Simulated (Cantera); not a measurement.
A closed system holds: 1 mol C2H6, 0.46 mol O2, 0.86 mol N2, equilibrated at 900 K and 0.00390 bar.

These are equilibrium values from Cantera (NASA tables, ideal gas, pure condensed phases), not measurements of a reactor. Candidate condensed phases: C, C6H6, C7H8, C8H18, H2O; 136 gas species. The numbers say what is thermodynamically allowed, not how fast it happens.

Base state: H2 0.627, CO 0.190, N2 0.180, H2O 0.00113, CO2 0.000788, CH4 0.000479 (mole fractions); condensed: C(graphite).

Task: What changes in the equilibrium state with this change: C2H6 replaced by CO?

Result: 
```
species             before   after
----------------  --------  ------
CO2               0.000788   0.495
N2                   0.180   0.462
CO                   0.190  0.0430
H2                   0.627       0
H2O                0.00113       0
CH4               0.000479       0
C(graphite), mol      1.09       0
```

Task: What changes in the equilibrium state with this change: pressure from 0.00390 bar to 0.0100 bar?

Result: 
```
species             before    after
----------------  --------  -------
H2                   0.627    0.626
CO                   0.190    0.187
N2                   0.180    0.181
H2O                0.00113  0.00284
CO2               0.000788  0.00195
CH4               0.000479  0.00122
C(graphite), mol      1.09     1.10
```

Task: What changes in the equilibrium state with this change: 0.94 mol CO2 added?

Result: 
```
species             before     after
----------------  --------  --------
H2                   0.627     0.451
CO                   0.190     0.414
N2                   0.180     0.130
CO2               0.000788   0.00373
CH4               0.000479  0.000247
C(graphite), mol      1.09     0.175
```
